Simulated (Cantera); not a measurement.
Input: 1 mol Al₂O₃, 6.3 mol O₂, 0.67 mol MgCl₂, held at 1.00 bar.

Cantera equilibrium calculation (NASA polynomials, part measured and part estimated; ideal gas, pure solids and liquids). Candidate condensed phases: Al, AlCl₃, Al₂O₃, Mg, MgAl₂O₄, MgCl₂, MgO; 22 gas species. Mutual solubility and eutectic melting of coexisting phases are not modelled. Condensed phases not in the tables: alloys, solid solutions and most ternary compounds. Kinetics and transport are ignored.

Problem. At 2325 K, list the 5 most abundant gas species with their mole fractions, and the condensed phases.

Solution. O₂ 0.829, Cl 0.144, MgCl₂ 0.0151, O 0.00522, Cl₂ 0.00447. Condensed: Al₂O₃(s) + MgAl₂O₄(s).
